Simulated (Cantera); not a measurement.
FeS2 + H2 (hydrogen reduction and annealing atmospheres)

Charge: 1 mol FeS2, a varied amount of H2, equilibrated at 24000 Pa.

Method: chemical equilibrium by Gibbs-energy minimisation in Cantera with the NASA 1993 tables (ideal gas, pure condensed phases). Candidate condensed phases: Fe, FeS, FeS2, S; 8 gas species. Metal and sulfide melt together well below either melting point, which pure phases cannot show. Mutual solubility and eutectic melting of coexisting phases are not modelled. FeS: taken at fixed stoichiometry. Rates play no part.

Stable condensed phases:

```
T in °C \ n(H2) in mol
         210 330 450 560 680 800 920
   1327    A   A   A   A   A   A   A
   1252    A   A   A   A   A   A   A
   1177    A   A   A   A   A   A   A
   1102    A   A   A   A   A   A   A
   1027    B   A   A   A   A   A   A
    952    B   B   A   A   A   A   A
    877    C   B   B   B   A   A   A
    802    C   C   C   B   B   B   B
    727    C   C   C   C   C   C   B
    652    C   C   C   C   C   C   C
    577    C   C   C   C   C   C   C
    502    C   C   C   C   C   C   C
```

A: Fe; B: Fe + FeS; C: FeS.
